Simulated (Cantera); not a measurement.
CH4 + CO2 + N2 (carbon deposition, reforming and gasification)

Input: 1 mol CH4, 0.029 mol CO2, 0.23 mol N2, equilibrated at 2800 Pa.

Equilibrium computed with Cantera from the NASA thermochemical tables; the gas is ideal and each condensed phase is pure. Candidate condensed phases: C, C6H6, C7H8, C8H18, H2O; 136 gas species. Equilibrium is a limit: real reactors are often held back by kinetics, nucleation or transport.

```csv
T (K),log p H2,log p N2,log p H,log p CO,log p HCN,log p C2H2 (acetylene),log p CH4,log p HNC,n C(graphite)
1023,-1.61,-2.55,-9.19,-3.15,-7.21,-10.29,-4.35,-9.97,0.968
1123,-1.61,-2.55,-8.18,-3.15,-6.60,-9.27,-4.76,-9.09,0.970
1223,-1.61,-2.55,-7.33,-3.15,-6.10,-8.42,-5.10,-8.35,0.970
1323,-1.61,-2.55,-6.61,-3.15,-5.67,-7.69,-5.39,-7.73,0.970
1423,-1.61,-2.55,-5.98,-3.15,-5.31,-7.08,-5.64,-7.19,0.970
1523,-1.61,-2.55,-5.44,-3.15,-4.99,-6.54,-5.86,-6.73,0.970
1623,-1.61,-2.55,-4.97,-3.15,-4.71,-6.07,-6.05,-6.32,0.969
1723,-1.61,-2.55,-4.55,-3.15,-4.47,-5.66,-6.22,-5.96,0.968
1823,-1.61,-2.56,-4.17,-3.15,-4.25,-5.29,-6.37,-5.65,0.965
1923,-1.61,-2.56,-3.83,-3.15,-4.06,-4.96,-6.51,-5.36,0.962
2023,-1.62,-2.56,-3.53,-3.15,-3.88,-4.67,-6.63,-5.11,0.956
2123,-1.62,-2.57,-3.26,-3.15,-3.73,-4.40,-6.75,-4.88,0.948
2223,-1.63,-2.58,-3.01,-3.16,-3.59,-4.17,-6.86,-4.68,0.937
```
log p: log10 of the partial pressure in bar; n: condensed amount in mol.

From 1023 K to 2223 K the condensed part is C(graphite). The main C-bearing gas is CO throughout.
